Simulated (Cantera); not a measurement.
**Equilibrium for silicon carbide growth: SiH2Cl2 + C3H8 + H2**

Charge: 1 mol SiH2Cl2, a varied amount of C3H8, 25 mol H2, held at 19.0 mbar.

These are equilibrium values from Cantera (NASA tables, ideal gas, pure condensed phases), not measurements of a reactor. Candidate condensed phases: C, C6H6, C7H8, C8H18, Si, SiC; 109 gas species. Mutual solubility and eutectic melting of coexisting phases are not modelled. The tables' values for SiCl3 are old estimates. The numbers say what is thermodynamically allowed, not how fast it happens.

Stable condensed phases:

```
T in K \ n(C3H8) in mol
         0.0053  0.017  0.029  0.041  0.053  0.065  0.076  0.088    0.1   0.11
   2523       A      A      A      A      A      A      A      A      A      A
   2448       A      A      A      A      A      A      A      A      A      A
   2373       A      A      A      A      A      A      A      A      A      A
   2298       A      A      A      B      B      B      B      B      B      B
   2223       A      B      B      B      B      B      B      B      B      B
   2148       C      D      D      D      D      D      D      D      D      D
   2073       D      D      D      D      D      D      D      D      D      D
   1998       D      D      D      D      D      D      D      D      D      D
   1923       D      D      D      D      D      D      D      D      D      D
```

A: gas only; B: SiC; C: Si; D: Si + SiC.
